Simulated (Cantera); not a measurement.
Charge: 1 mol CCl₄, 0.0098 mol Si, 0.029 mol CH₄, equilibrated at 2575 K and 75.0 Torr.

These are equilibrium values from Cantera (NASA tables, ideal gas, pure condensed phases), not measurements of a reactor. Candidate condensed phases: C, C₆H₆, C₇H₈, C₈H₁₈, Si, SiC; 109 gas species. The tables' values for SiCl₃, SiCl are old estimates; treat these amounts as uncertain. The numbers say what is thermodynamically allowed, not how fast it happens.

Base state: Cl 0.963, HCl 0.0290, Cl₂ 0.00553, SiCl₂ 0.00202, SiCl₃ 0.000390, H 0.000254, C₂Cl₂ 6.14e-5, SiCl₄ 4.38e-5 (mole fractions); condensed: C(graphite).

Q: What changes in the equilibrium state with this change: pressure from 75.0 Torr to 10.0 Torr?

A: 
```
species            before     after
----------------  -------  --------
Cl                  0.963     0.968
HCl                0.0290    0.0272
SiCl₂             0.00202   0.00225
Cl₂               0.00553  0.000744
SiC₂              2.43e-7   1.50e-5
Si                7.62e-7   4.70e-5
SiCl₄             4.38e-5   8.73e-7
SiCl              1.03e-5   8.56e-5
C₂                1.44e-6   1.08e-5
C(graphite), mol     1.03      1.03
```
The tables' values for SiCl, SiCl₃ are old estimates; treat these amounts as uncertain.

Q: What changes in the equilibrium state with this change: pressure from 75.0 Torr to 4.88 Torr?

A: 
| species | before | after |
|---|---|---|
| Cl | 0.963 | 0.968 |
| HCl | 0.0290 | 0.0254 |
| H | 0.000254 | 0.00340 |
| Cl₂ | 0.00553 | 0.000363 |
| SiCl₂ | 0.00202 | 0.00203 |
| SiC₂ | 2.43e-7 | 5.71e-5 |
| Si | 7.62e-7 | 0.000178 |
| C(graphite), mol | 1.03 | 1.03 |
The tables' values for SiCl, SiCl₃ are old estimates; treat these amounts as uncertain.
